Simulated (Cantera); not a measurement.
Cantera run:

```python
import numpy as np
import cantera as ct

gas_names = """
    CL CLO CL2 O O2 O3 Si SiCL SiCL2 SiCL3 SiCL4 SiO SiO2 Si2 Si3
""".split()
cond_names = """
    Si(cr) Si(L) SiO2(Lqz) SiO2(hqz) SiO2(L)
""".split()


def load(file, names, dense=False):
    # The tables refer to 1 bar. Condensed volumes are neglected.
    table = {s.name: s for s in ct.Species.list_from_file(file)}
    out = []
    for n in names:
        d = dict(table[n].input_data)
        d["thermo"] = dict(d["thermo"], **{"reference-pressure": 1e5})
        if dense:
            d["equation-of-state"] = {"model": "constant-volume", "density": "1e6 g/cm^3"}
        out.append(ct.Species.from_dict(d))
    return out


gas = ct.Solution(thermo="ideal-gas", species=load("nasa_gas.yaml", gas_names))
cond = {s.name: ct.Solution(thermo="fixed-stoichiometry", species=[s], name=s.name)
        for s in load("nasa_condensed.yaml", cond_names, dense=True)}
atoms = {
    'SiCl4': {'Si': 1, 'CL': 4},
    'O2': {'O': 2},
}
top_T = {}  # K; cautious upper limits of use, not melting points


def equilibrate(T, P, feed):
    n = {}
    for name, mol in feed.items():
        for a, k in atoms[name].items():
            n[a] = n.get(a, 0.0) + k * mol
    gas.TPX = T, P, n
    mass = sum(n.values()) * gas.mean_molecular_weight
    gas.equilibrate("TP")
    valid = [c for c in cond.values() if c.min_temp <= T <= top_T.get(c.name, c.max_temp)]
    mix = ct.Mixture([(gas, mass / gas.mean_molecular_weight)] + [(c, 0.0) for c in valid])
    mix.T, mix.P = T, P
    mix.equilibrate("TP", solver="vcs", rtol=1e-11, max_steps=5000)
    return mix


results = []
P = 20  # Pa
for T in [1198, 1248, 1298, 1348, 1398, 1448, 1498, 1548, 1598, 1648, 1698, 1748, 1798, 1848]:
    for m in [0.08, 0.2, 0.49, 1.2, 3, 7.4, 18]:
        feed = {'SiCl4': 1, 'O2': m}  # mol
        mix = equilibrate(T, P, feed)
        results.append((T, P, feed, dict(zip(mix.species_names, mix.species_moles))))

for T, P, feed, n in results:
    print(f"{T:7g} {feed['O2']:10.4g}  " + (" + ".join(c for c in cond_names if n.get(c, 0) > 1e-12) or "gas only"))
```

It prints:

```
   1198       0.08  SiO2(hqz)
   1198        0.2  SiO2(hqz)
   1198       0.49  SiO2(hqz)
   1198        1.2  SiO2(hqz)
   1198          3  SiO2(hqz)
   1198        7.4  SiO2(hqz)
   1198         18  SiO2(hqz)
   1248       0.08  SiO2(hqz)
   1248        0.2  SiO2(hqz)
   1248       0.49  SiO2(hqz)
   1248        1.2  SiO2(hqz)
   1248          3  SiO2(hqz)
   1248        7.4  SiO2(hqz)
   1248         18  SiO2(hqz)
   1298       0.08  SiO2(hqz)
   1298        0.2  SiO2(hqz)
   1298       0.49  SiO2(hqz)
   1298        1.2  SiO2(hqz)
   1298          3  SiO2(hqz)
   1298        7.4  SiO2(hqz)
   1298         18  SiO2(hqz)
   1348       0.08  SiO2(hqz)
   1348        0.2  SiO2(hqz)
   1348       0.49  SiO2(hqz)
   1348        1.2  SiO2(hqz)
   1348          3  SiO2(hqz)
   1348        7.4  SiO2(hqz)
   1348         18  SiO2(hqz)
   1398       0.08  SiO2(hqz)
   1398        0.2  SiO2(hqz)
   1398       0.49  SiO2(hqz)
   1398        1.2  SiO2(hqz)
   1398          3  SiO2(hqz)
   1398        7.4  SiO2(hqz)
   1398         18  SiO2(hqz)
   1448       0.08  SiO2(hqz)
   1448        0.2  SiO2(hqz)
   1448       0.49  SiO2(hqz)
   1448        1.2  SiO2(hqz)
   1448          3  SiO2(hqz)
   1448        7.4  SiO2(hqz)
   1448         18  SiO2(hqz)
   1498       0.08  SiO2(hqz)
   1498        0.2  SiO2(hqz)
   1498       0.49  SiO2(hqz)
   1498        1.2  SiO2(hqz)
   1498          3  SiO2(hqz)
   1498        7.4  SiO2(hqz)
   1498         18  SiO2(hqz)
   1548       0.08  SiO2(hqz)
   1548        0.2  SiO2(hqz)
   1548       0.49  SiO2(hqz)
   1548        1.2  SiO2(hqz)
   1548          3  SiO2(hqz)
   1548        7.4  SiO2(hqz)
   1548         18  SiO2(hqz)
   1598       0.08  SiO2(hqz)
   1598        0.2  SiO2(hqz)
   1598       0.49  SiO2(hqz)
   1598        1.2  SiO2(hqz)
   1598          3  SiO2(hqz)
   1598        7.4  SiO2(hqz)
   1598         18  SiO2(hqz)
   1648       0.08  SiO2(hqz)
   1648        0.2  SiO2(hqz)
   1648       0.49  SiO2(hqz)
   1648        1.2  SiO2(hqz)
   1648          3  SiO2(hqz)
   1648        7.4  SiO2(hqz)
   1648         18  SiO2(hqz)
   1698       0.08  gas only
   1698        0.2  SiO2(L)
   1698       0.49  SiO2(L)
   1698        1.2  SiO2(L)
   1698          3  SiO2(L)
   1698        7.4  SiO2(L)
   1698         18  SiO2(L)
   1748       0.08  gas only
   1748        0.2  gas only
   1748       0.49  SiO2(L)
   1748        1.2  SiO2(L)
   1748          3  SiO2(L)
   1748        7.4  SiO2(L)
   1748         18  SiO2(L)
   1798       0.08  gas only
   1798        0.2  gas only
   1798       0.49  SiO2(L)
   1798        1.2  SiO2(L)
   1798          3  SiO2(L)
   1798        7.4  SiO2(L)
   1798         18  SiO2(L)
   1848       0.08  gas only
   1848        0.2  gas only
   1848       0.49  gas only
   1848        1.2  SiO2(L)
   1848          3  SiO2(L)
   1848        7.4  SiO2(L)
   1848         18  SiO2(L)
```

Cantera equilibrium calculation (NASA polynomials, part measured and part estimated; ideal gas, pure solids and liquids). The tables' values for SiCl3 are old estimates. The tables hold silica as quartz up to 1696 K and as liquid above; real silica turns to tridymite and cristobalite and melts near 1996 K.
